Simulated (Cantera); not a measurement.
An adiabatic, constant-volume homogeneous reactor starts with C₂H₄ : O₂ : N₂ = 1 : 9.68 : 36.4 (molar parts), equivalence ratio 0.31, at 1723 K and 760 Torr.

Model: GRI-Mech 3.0 (53 species, 325 reactions), integrated in Cantera. GRI-Mech 3.0 was tuned for natural gas; its chemistry of ethylene as a main component is partial and can be far from experiment.

Task: Predict: time of steepest temperature rise; temperature at 0.600 s; equilibrium temperature; x(O₂) at 0.600 s; x(H₂O) at 0.600 s.

Result: 
- time of steepest temperature rise = 22.4 µs
- temperature at 0.600 s = 2501 K
- equilibrium temperature = 2501 K
- x(O₂) at 0.600 s = 0.130 (gas-phase equilibrium 0.130)
- x(H₂O) at 0.600 s = 0.0379 (gas-phase equilibrium 0.0379)
